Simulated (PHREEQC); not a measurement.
Dissolve 1.5 mmol/kgw HF, 0.24 mmol/kgw (CH3)4NF, 0.61 mmol/kgw H2SiF6 and 0.33 mmol/kgw H3PO4 at 25 °C. Closed to the air; pH follows from the charge balance.

Model: ion-association model, phreeqc.dat, run in PHREEQC.

```csv
quantity,before,after
pH,2.78,2.88
ionic strength (mol/kgw),0.00243,0.00189
HF (mol/kgw),0.00189,0.00144
F- (mol/kgw),0.000807,0.000770
SiF6-2 (mol/kgw),0.000448,0.000280
H4SiO4 (mol/kgw),0.000162,0.000330
SI of Quartz (SiO2),+0.19,+0.50
```

**Question.** Name the change that produced these shifts.
A) HF left out
B) H3PO4 replaced by (NH4)2HPO4 at the same molality
C) HF from 0.0015 to 0.00135 mol/kgw
D) H3PO4 from 0.00033 to 0.000363 mol/kgw

**Answer.** A, HF left out

This is a speciation only: nothing precipitates in the calculation. Some of these states are supersaturated (in Quartz (slow to form), Chalcedony (slow to form), for instance). (CH3)4N+ isn't in the database: it is added as a free cation with an ion size of 4 Å. SiF6-2 is the database's only silicon fluoride.
